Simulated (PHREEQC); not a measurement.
A solution holds 0.023 mol/kgw H2SO4, 0.00017 mol/kgw Ba(NO3)2 and 7.9e-06 mol/kgw CO2, at 25 °C. Closed to the air; pH follows from the charge balance.

Model: ion-association model, wateq4f.dat, run in PHREEQC.

This is a speciation only: nothing precipitates in the calculation.

Order these S species by the share of S that they hold, largest first: BaSO4, SO4-2, HSO4-.

HSO4- (61 %), SO4-2 (39 %), BaSO4 (0.38 %)

The pH is 1.56 and the ionic strength 0.0412 mol/kgw. Saturation is exceeded, for instance for Barite; the values hold only as long as no solid forms.
